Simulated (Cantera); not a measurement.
Cantera with NASA thermochemical tables; ideal gases at 1 bar, condensed phases pure. Values are per mole of reaction as written; species without (g) are pure solids or liquids, kept so even where they would boil at 1 bar.

4 Sr + 2 NO2(g) ⇌ 4 SrO + N2(g), with ΔH° = -2436.5 kJ and ΔS° = -286.4 J/K at 300 K.

Task: How far is the shortcut ΔG° ≈ ΔH°(300 K) − T·ΔS°(300 K) from the full temperature-dependent value at 448, 498, 548, 598, 648, 698, 748, 798, 848 K?

Result: 
```csv
T (K),shortcut (kJ),full (kJ),difference (kJ),difference in log10 K
448,-2308.2,-2309.2,1.0,-0.11
498,-2293.9,-2295.5,1.6,-0.17
548,-2279.6,-2282.0,2.5,-0.24
598,-2265.2,-2268.7,3.4,-0.30
648,-2250.9,-2255.4,4.5,-0.37
698,-2236.6,-2242.3,5.7,-0.43
748,-2222.3,-2229.3,7.0,-0.49
798,-2207.9,-2216.3,8.4,-0.55
848,-2193.6,-2203.4,9.7,-0.60
```
The shortcut ignores the heat-capacity change of the reaction.
